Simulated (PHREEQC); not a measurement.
Make-up at 25 °C and 50 atm: 0.0038 mol KH2PO4, 0.038 mol Na2CO3 and 0.0024 mol NaCl per kg of water. Closed to the air; pH follows from the charge balance.

All values are PHREEQC results (ion-association model, phreeqc.dat), not measurements.

Q: The ionic strength comes out as 0.0977 mol/kgw. What activity coefficients do Cl-, PO4-3, KHPO4-, HCO3-, HPO4-2 get?

A: Cl- 0.77, PO4-3 0.097, KHPO4- 0.79, HCO3- 0.79, HPO4-2 0.38.

Precipitation was switched off in this run. Species that the database lacks are ignored. Under pressure, the constants of complexes without a molar volume in the database are unreliable.
